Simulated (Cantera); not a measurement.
Input: 1 mol CHF3, 1.3 mol HCl, held at 2825 °C and 1.33 mbar.

These are equilibrium values from Cantera (NASA tables, ideal gas, pure condensed phases), not measurements of a reactor. Candidate condensed phases: C, C6H6, C7H8, C8H18; 118 gas species. Rates play no part.

Base state: F 0.289, Cl 0.222, HF 0.211, H 0.180, C 0.0351, C3 0.0337, CF 0.0153, C2 0.00934 (mole fractions); condensed: gas only.

Question: What changes in the equilibrium state with this change: pressure from 1.33 mbar to 23.0 Pa?

Answer: 
| species | before | after |
|---|---|---|
| F | 0.289 | 0.363 |
| H | 0.180 | 0.267 |
| Cl | 0.222 | 0.190 |
| HF | 0.211 | 0.0678 |
| C3 | 0.0337 | 0.0128 |
| C | 0.0351 | 0.0821 |
| CF | 0.0153 | 0.00771 |
| C2H2 (acetylene) | 1.11e-5 | 6.85e-7 |
| C5 | 0.000115 | 7.13e-6 |
| CF2 | 0.000158 | 1.73e-5 |
